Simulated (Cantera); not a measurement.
Counterflow diffusion flame

A counterflow diffusion flame at 1.90 bar, nozzles 20 mm apart: fuel side C2H6 = 1 (molar parts) at 350 K, oxidiser side O2 : N2 = 0.19 : 0.81 (molar parts) at 650 K, fuel mass flux 1.2 times the oxidiser's; mixture-averaged transport, no radiation.

Detailed kinetics in Cantera: GRI-Mech 3.0 (53 species, 325 reactions). GRI-Mech 3.0 has no aromatics or soot, which form on the fuel side of real flames. The maximum strain rate includes the flame's own expansion and is several times the mean.

```
oxidiser flux (kg/m²/s)  max strain (1/s)  mean strain (1/s)  T max (K)  peak x OH  peak x H  peak x NO  peak x CO  peak x C2H2
-----------------------  ----------------  -----------------  ---------  ---------  --------  ---------  ---------  -----------
0.47                                  230               37.6       2145    0.00676   0.00302   0.000292     0.0546       0.0410
0.81                                  383               64.8       2116    0.00695   0.00344   0.000268     0.0545       0.0382
1.4                                   639                112       2087    0.00707   0.00388   0.000240     0.0547       0.0353
2.4                                  1050                192       2053    0.00703   0.00429   0.000204     0.0551       0.0320
4                                    1680                320       2017    0.00681   0.00461   0.000163     0.0558       0.0285
6.9                                  2760                552       1970    0.00632   0.00477   0.000113     0.0574       0.0239
12                                   4540                960       1903    0.00537   0.00452    5.96e-5     0.0604       0.0178
```
x: mole fraction; the columns are a selection and need not sum to one.
